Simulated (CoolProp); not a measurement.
A simple Rankine cycle with isopentane: condensing at 315.15 K, boiler at 1.03 MPa, turbine inlet 430.5 K, turbine efficiency 0.7, pump efficiency 0.8, no recuperator. Each further row changes one setting.

Values from CoolProp's reference Helmholtz-energy equation of state, Lemmon 2006. It is a short technical equation, of lower accuracy than the large ones.

```json
[
 {"case": "as stated", "thermal efficiency (%)": "10.0", "net work (kJ/kg)": "___", "heat in (kJ/kg)": "543", "turbine exit temperature (K)": "___", "volume ratio over the turbine": "6.69"},
 {"case": "turbine inlet 450.5 K", "thermal efficiency (%)": "9.8", "net work (kJ/kg)": "58.0", "heat in (kJ/kg)": "592", "turbine exit temperature (K)": "416.2", "volume ratio over the turbine": "6.57"},
 {"case": "condensing temperature 307.15 K", "thermal efficiency (%)": "11.0", "net work (kJ/kg)": "62.0", "heat in (kJ/kg)": "562", "turbine exit temperature (K)": "___", "volume ratio over the turbine": "8.60"},
 {"case": "boiler pressure 0.721 MPa", "thermal efficiency (%)": "8.3", "net work (kJ/kg)": "___", "heat in (kJ/kg)": "___", "turbine exit temperature (K)": "___", "volume ratio over the turbine": "___"},
 {"case": "turbine efficiency 0.6", "thermal efficiency (%)": "8.5", "net work (kJ/kg)": "___", "heat in (kJ/kg)": "543", "turbine exit temperature (K)": "399.1", "volume ratio over the turbine": "6.76"}
]
```

Some entries are withheld; supply them.


- as stated, net work (kJ/kg): 54.4
- as stated, turbine exit temperature (K): 395.3
- condensing temperature 307.15 K, turbine exit temperature (K): 391.2
- boiler pressure 0.721 MPa, net work (kJ/kg): 45.8
- boiler pressure 0.721 MPa, heat in (kJ/kg): 552
- boiler pressure 0.721 MPa, turbine exit temperature (K): 403.5
- boiler pressure 0.721 MPa, volume ratio over the turbine: 4.53
- turbine efficiency 0.6, net work (kJ/kg): 46.4
